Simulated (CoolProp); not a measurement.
The fluid at 340.43 K and 0.722 MPa flows at 0.11 m/s in a round tube of 50 mm bore and 0.25 µm roughness, fully developed (64/Re and Nu = 3.66 if laminar; Colebrook and Gnielinski if turbulent). The same conditions are run with several fluids, on thermodynamics alone (safety and materials aside).

Model: reference Helmholtz-energy equation of state of each fluid (CF4 (R14): Platzer 1990; R134a: Tillner-Roth 1994; CHF3 (R23): Penoncello 2003; normal hydrogen: Leachman 2009; R410A: Lemmon 2003), in CoolProp. The equations of Platzer and Polt are older, rougher fits. Blends and air are pseudo-pure fits.

| fluid | Reynolds number | Darcy friction factor | pressure drop (Pa/m) | heat-transfer coefficient (W/(m² K)) | mass flow (kg/h) |
|---|---|---|---|---|---|
| CF4 (R14) | 6410 | [?] | 0.0962 | 8.20 | 17.7 |
| R134a | [?] | 0.0296 | 0.103 | [?] | [?] |
| CHF3 (R23) | 6020 | 0.0355 | 0.0794 | 6.86 | 14.4 |
| normal hydrogen | 289 | [?] | [?] | 15.1 | 0.398 |
| R410A | 7240 | 0.0337 | [?] | 8.22 | 15.3 |

Problem. Some entries are withheld; supply them.

Solution. 
- CF4 (R14), Darcy friction factor: 0.0349
- R134a, Reynolds number: 11700
- R134a, heat-transfer coefficient (W/(m² K)): 12.0
- R134a, mass flow (kg/h): 22.4
- normal hydrogen, Darcy friction factor: 0.222
- normal hydrogen, pressure drop (Pa/m): 0.0137
- R410A, pressure drop (Pa/m): 0.0803

Transport values come from each fluid's own correlations; those of CF4 (R14), R134a are estimates that may be off by 10 % or more.
